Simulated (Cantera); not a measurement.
Source: NASA polynomial tables (part measured, part estimated), evaluated in Cantera. Values are per mole of reaction as written; species without (g) are pure solids or liquids, kept so even where they would boil at 1 bar. NbO: taken at fixed stoichiometry.

3 NbO₂(g) + N₂O(g) → 2 NO₂(g) + 3 NbO

| T (K) | ΔH° (kJ) | ΔS° (J/K) | ΔG° (kJ) | log10 K | condensed phases |
|---|---|---|---|---|---|
| 300 | -672.1 | -420.1 | -546.1 | 95.08 | NbO(s) |
| 2173 | -588.0 | -344.2 | 160.0 | -3.85 | NbO(s) |
| 2198 | -586.2 | -343.4 | 168.6 | -4.01 | NbO(s) |
| 2223 | -328.4 | -226.8 | 175.7 | -4.13 | NbO(l) |
| 2248 | [?] | [?] | [?] | [?] | NbO(l) |
| 2273 | [?] | [?] | [?] | [?] | NbO(l) |
| 2298 | [?] | [?] | [?] | [?] | NbO(l) |
| 2323 | -321.3 | -223.6 | 198.2 | -4.46 | NbO(l) |
| 2348 | -319.5 | -222.9 | 203.8 | -4.53 | NbO(l) |

**Question.** Some entries are withheld; supply them.

**Answer.** 
- 2248, ΔH° (kJ): -326.6
- 2248, ΔS° (J/K): -226.0
- 2248, ΔG° (kJ): 181.3
- 2248, log10 K: -4.21
- 2273, ΔH° (kJ): -324.8
- 2273, ΔS° (J/K): -225.2
- 2273, ΔG° (kJ): 187.0
- 2273, log10 K: -4.30
- 2298, ΔH° (kJ): -323.1
- 2298, ΔS° (J/K): -224.4
- 2298, ΔG° (kJ): 192.6
- 2298, log10 K: -4.38
